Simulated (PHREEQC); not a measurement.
PHREEQC input (ion-association model, wateq4f.dat):

```
SOLUTION 1
  temp 20
  units mol/kgw
  pH 7 charge
  Cl 0.0148
  Ca 0.0074
  S(6) 0.000942
  Na 0.0018
  Mg 4.2e-05
END
```

Output (species under 1e-08 mol/kgw left out):

```
Initial solution 1.

-----------------------------Solution composition------------------------------

	Elements           Molality       Moles

	Ca                7.400e-03   7.400e-03
	Cl                1.480e-02   1.480e-02
	Mg                4.200e-05   4.200e-05
	Na                1.800e-03   1.800e-03
	S(6)              9.420e-04   9.420e-04

----------------------------Description of solution----------------------------

                                       pH  =   7.063      Charge balance
                                       pe  =   4.000
                        Activity of water  =   1.000
                 Ionic strength (mol/kgw)  =   2.393e-02
                       Mass of water (kg)  =   1.000e+00
                 Total alkalinity (eq/kg)  =  -3.028e-20
                       Temperature (°C)  =  20.00
                  Electrical balance (eq)  =  -7.177e-17
 Percent error, 100*(Cat-|An|)/(Cat+|An|)  =  -0.00
                               Iterations  =   4
                                  Total H  = 1.110124e+02
                                  Total O  = 5.550998e+01

----------------------------Distribution of species----------------------------

                                               Log       Log       Log    mole V
   Species          Molality    Activity  Molality  Activity     Gamma  cm³/mol

   H+              9.777e-08   8.640e-08    -7.010    -7.063    -0.054      0.00
   OH-             9.153e-08   7.855e-08    -7.038    -7.105    -0.066     (0)
   H2O             5.551e+01   9.996e-01     1.744    -0.000     0.000     18.05
Ca            7.400e-03
   Ca+2            7.118e-03   4.043e-03    -2.148    -2.393    -0.246     (0)
   CaSO4           2.816e-04   2.831e-04    -3.550    -3.548     0.002     (0)
Cl            1.480e-02
   Cl-             1.480e-02   1.271e-02    -1.830    -1.896    -0.066     (0)
Mg            4.200e-05
   Mg+2            4.026e-05   2.317e-05    -4.395    -4.635    -0.240     (0)
   MgSO4           1.744e-06   1.754e-06    -5.758    -5.756     0.002     (0)
Na            1.800e-03
   Na+             1.797e-03   1.553e-03    -2.745    -2.809    -0.063     (0)
   NaSO4-          3.196e-06   2.775e-06    -5.495    -5.557    -0.061     (0)
S(6)          9.420e-04
   SO4-2           6.555e-04   3.681e-04    -3.183    -3.434    -0.251     (0)
   CaSO4           2.816e-04   2.831e-04    -3.550    -3.548     0.002     (0)
   NaSO4-          3.196e-06   2.775e-06    -5.495    -5.557    -0.061     (0)
   MgSO4           1.744e-06   1.754e-06    -5.758    -5.756     0.002     (0)

------------------------------Saturation indices-------------------------------

  Phase               SI** log IAP   log K(293 K,   1 atm)

  Brucite          -7.69      9.49   17.18  Mg(OH)2
  Epsomite         -5.90     -8.07   -2.18  MgSO4:7H2O
  Gypsum           -1.25     -5.83   -4.58  CaSO4:2H2O
  H2(g)           -22.13    -25.26   -3.13  H2
  H2O(g)           -1.64     -0.00    1.64  H2O
  Halite           -6.28     -4.70    1.57  NaCl
  Mirabilite       -7.70     -9.05   -1.35  Na2SO4:10H2O
  O2(g)           -40.66    -43.51   -2.85  O2
  Portlandite     -11.45     11.73   23.19  Ca(OH)2
  Thenardite       -8.88     -9.05   -0.17  Na2SO4

**For a gas, SI = log10(fugacity). Fugacity = pressure * phi / 1 atm.
  For ideal gases, phi = 1.
```

No solid was allowed to form. Complexes and solids missing from the database can't appear. Rows of some solids may be left out of the saturation table. The pe isn't typed and stays at its default of 4, so the indices of metals, sulfur and redox gases mean little.
